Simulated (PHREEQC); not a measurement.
Part of a PHREEQC output (ion-association model, phreeqc.dat) (species under 1e-09 mol/kgw left out):

```
Initial solution 1.

-----------------------------Solution composition------------------------------

	Elements           Molality       Moles

	Cl                3.400e-03   3.400e-03
	N(5)              5.500e-05   5.500e-05
	Na                5.500e-05   5.500e-05
	Pb                1.700e-03   1.700e-03

----------------------------Description of solution----------------------------

                                       pH  =   5.314      Charge balance
                                       pe  =   4.000
    Specific Conductance (µS/cm,  25°C)  = 441
                        Density (g/cm³)  =   0.99748
                               Volume (L)  =   1.00300
                        Activity of water  =   1.000
                 Ionic strength (mol/kgw)  =   4.850e-03
                       Mass of water (kg)  =   1.000e+00
                 Total alkalinity (eq/kg)  =   3.504e-16
                       Temperature (°C)  =  25.00
                  Electrical balance (eq)  =   6.293e-15
 Percent error, 100*(Cat-|An|)/(Cat+|An|)  =   0.00
                               Iterations  =   7
                                  Total H  = 1.110124e+02
                                  Total O  = 5.550639e+01

----------------------------Distribution of species----------------------------

                                               Log       Log       Log    mole V
   Species          Molality    Activity  Molality  Activity     Gamma  cm³/mol

   H+              5.194e-06   4.853e-06    -5.285    -5.314    -0.029      0.00
   OH-             2.249e-09   2.085e-09    -8.648    -8.681    -0.033     -4.07
   H2O             5.551e+01   9.999e-01     1.744    -0.000     0.000     18.07
Cl            3.400e-03
   Cl-             3.251e-03   3.015e-03    -2.488    -2.521    -0.033     18.11
   PbCl+           1.482e-04   1.375e-04    -3.829    -3.862    -0.032      7.98
   PbCl2           6.562e-07   6.569e-07    -6.183    -6.182     0.000     34.97
   PbCl3-          1.695e-09   1.573e-09    -8.771    -8.803    -0.032     65.99
N(5)          5.500e-05
   NO3-            5.409e-05   5.010e-05    -4.267    -4.300    -0.033     29.53
   PbNO3+          9.148e-07   8.489e-07    -6.039    -6.071    -0.032     (0)
Na            5.500e-05
   Na+             5.500e-05   5.108e-05    -4.260    -4.292    -0.032     -1.42
Pb            1.700e-03
   Pb+2            1.545e-03   1.146e-03    -2.811    -2.941    -0.130    -15.42
   PbCl+           1.482e-04   1.375e-04    -3.829    -3.862    -0.032      7.98
   PbOH+           4.959e-06   4.602e-06    -5.305    -5.337    -0.032     (0)
   PbNO3+          9.148e-07   8.489e-07    -6.039    -6.071    -0.032     (0)
   PbCl2           6.562e-07   6.569e-07    -6.183    -6.182     0.000     34.97
   Pb2OH+3         2.313e-07   1.180e-07    -6.636    -6.928    -0.292     (0)
   PbCl3-          1.695e-09   1.573e-09    -8.771    -8.803    -0.032     65.99

------------------------------Saturation indices-------------------------------

  Phase               SI** log IAP   log K(298 K,   1 atm)

  H2(g)           -18.68    -21.78   -3.10  H2
  H2O(g)           -1.50     -0.00    1.50  H2O
  Halite           -8.38     -6.81    1.57  NaCl
  O2(g)           -45.93    -48.82   -2.89  O2
  Pb(OH)2          -0.46      7.69    8.15  Pb(OH)2

**For a gas, SI = log10(fugacity). Fugacity = pressure * phi / 1 atm.
  For ideal gases, phi = 1.
```

What share of the Cl does its main species hold, and what mean charge does dissolved Cl carry?

Cl- holds 96 % of the Cl; over all its species the charge per Cl is -0.91.

No solid was allowed to form. Rows of some solids may be left out of the saturation table. The pe isn't typed and stays at its default of 4, so the indices of metals, sulfur and redox gases mean little. The printed conductance leaves out ions that have no diffusion coefficient in the database.
